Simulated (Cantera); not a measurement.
Standard-state values (1 bar) from the NASA 1993 polynomials, evaluated with Cantera. Values are per mole of reaction as written; species without (g) are pure solids or liquids, kept so even where they would boil at 1 bar. VN, VO: taken at fixed stoichiometry.

Problem. Between 1275 and 1975 K, where is each reaction favourable under standard conditions?
- V₂O₄ + 2 VN → N₂(g) + 4 VO

Solution. 
- V₂O₄ + 2 VN → N₂(g) + 4 VO: ΔG° is -62 kJ at 1275 K and -161 kJ at 1975 K; it stays negative (K > 1). ΔH° is 28 kJ and ΔS° 96 J/K at 1975 K.
